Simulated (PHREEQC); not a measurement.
Part of a PHREEQC output (ion-association model, phreeqc.dat) (species under 1e-09 mol/kgw left out):

```
Initial solution 1.

-----------------------------Solution composition------------------------------

	Elements           Molality       Moles

	F                 9.580e-03   9.580e-03
	N(-3)             7.900e-04   7.900e-04
	Na                1.939e-01   1.939e-01
	S(6)              1.900e-01   1.900e-01

----------------------------Description of solution----------------------------

                                       pH  =   1.252      Charge balance
                                       pe  =   4.000
    Specific Conductance (µS/cm,  25°C)  = 35888
                        Density (g/cm³)  =   1.01410
                               Volume (L)  =   1.00888
                        Activity of water  =   0.992
                 Ionic strength (mol/kgw)  =   3.144e-01
                       Mass of water (kg)  =   1.000e+00
                 Total alkalinity (eq/kg)  =  -1.949e-01
                       Temperature (°C)  =  25.00
                  Electrical balance (eq)  =  -4.906e-14
 Percent error, 100*(Cat-|An|)/(Cat+|An|)  =  -0.00
                               Iterations  =   9
                                  Total H  = 1.112105e+02
                                  Total O  = 5.626622e+01

----------------------------Distribution of species----------------------------

                                               Log       Log       Log    mole V
   Species          Molality    Activity  Molality  Activity     Gamma  cm³/mol

   H+              7.173e-02   5.598e-02    -1.144    -1.252    -0.108      0.00
   H2O             5.551e+01   9.923e-01     1.744    -0.003     0.000     18.07
F             9.580e-03
   HF              9.380e-03   1.008e-02    -2.028    -1.996     0.031     12.50
   F-              1.792e-04   1.201e-04    -3.747    -3.920    -0.174     -0.82
   NaF             8.426e-06   9.059e-06    -5.074    -5.043     0.031      7.26
   HF2-            6.343e-06   4.647e-06    -5.198    -5.333    -0.135     22.56
N(-3)         7.900e-04
   NH4+            6.743e-04   4.296e-04    -3.171    -3.367    -0.196     18.31
   NH4SO4-         1.157e-04   8.475e-05    -3.937    -4.072    -0.135     38.87
Na            1.939e-01
   Na+             1.799e-01   1.311e-01    -0.745    -0.882    -0.137     -0.80
   NaSO4-          1.400e-02   1.006e-02    -1.854    -1.997    -0.143     18.65
   NaF             8.426e-06   9.059e-06    -5.074    -5.043     0.031      7.26
S(6)          1.900e-01
   HSO4-           1.138e-01   8.335e-02    -0.944    -1.079    -0.135     40.75
   SO4-2           6.211e-02   1.531e-02    -1.207    -1.815    -0.608     16.51
   NaSO4-          1.400e-02   1.006e-02    -1.854    -1.997    -0.143     18.65
   NH4SO4-         1.157e-04   8.475e-05    -3.937    -4.072    -0.135     38.87

------------------------------Saturation indices-------------------------------

  Phase               SI** log IAP   log K(298 K,   1 atm)

  H2(g)           -10.55    -13.65   -3.10  H2
  H2O(g)           -1.51     -0.00    1.50  H2O
  NH3(g)          -13.16    -11.36    1.80  NH3
  O2(g)           -62.19    -65.08   -2.89  O2

**For a gas, SI = log10(fugacity). Fugacity = pressure * phi / 1 atm.
  For ideal gases, phi = 1.
```

What share of the F does its main species hold, and what mean charge does dissolved F carry?

HF holds 98 % of the F; over all its species the charge per F is -0.02.

Precipitation was switched off in this run. Rows of some solids may be left out of the saturation table. The pe isn't typed and stays at its default of 4, so the indices of metals, sulfur and redox gases mean little.
